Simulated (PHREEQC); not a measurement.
0.52 g of hydrous ferric oxide (600 m²/g; 0.2 weak and 0.005 strong sites per Fe, Dzombak-Morel constants, diffuse double layer) in 1 kg of water with 0.005 mol/kgw of an inert sodium salt and 2.6 mmol/kgw NaAsO2, 0.22 mmol/kgw ZnSO4 and 0.0032 mmol/kgw MnCl2, at 25 °C; the pH is set by adding NaOH or the inert anion's acid. The system is closed to oxygen. CO2 from the air is kept out. Precipitation was switched off in this run.

Computed with PHREEQC (ion-association model, wateq4f.dat).

| pH | As sorbed (%) | S sorbed (%) | Zn sorbed (%) | Mn sorbed (%) | surface charge σ (C/m²) |
|---|---|---|---|---|---|
| 4 | 37.7 | 25.1 | 0.1 | 0.0 | 0.031 |
| 4.5 | 41.4 | 7.9 | 0.9 | 0.0 | 0.025 |
| 5 | 43.2 | 1.9 | 5.3 | 0.2 | 0.019 |
| 5.5 | 44.0 | 0.5 | 11.4 | 0.5 | 0.015 |
| 6 | 44.4 | 0.1 | 13.3 | 0.6 | 0.012 |
| 6.5 | 44.6 | 0.1 | 14.3 | 0.7 | 0.011 |
| 7 | 44.5 | 0.1 | 16.2 | 0.8 | 0.011 |
| 7.5 | 44.2 | 0.1 | 20.0 | 1.0 | 0.013 |
| 8 | 43.6 | 0.2 | 26.1 | 1.5 | 0.016 |
| 8.5 | 42.5 | 0.2 | 33.4 | 3.6 | 0.017 |
| 9 | 40.9 | 0.1 | 39.1 | 18.5 | 0.012 |
| 9.5 | 38.1 | 0.0 | 49.2 | 73.6 | 0.006 |
| 10 | 33.6 | 0.0 | 68.4 | 98.2 | -0.001 |

Along this series the solution becomes supersaturated in solids that the run did not let form, among them Zn(OH)2-e, Zn4(OH)6SO4.
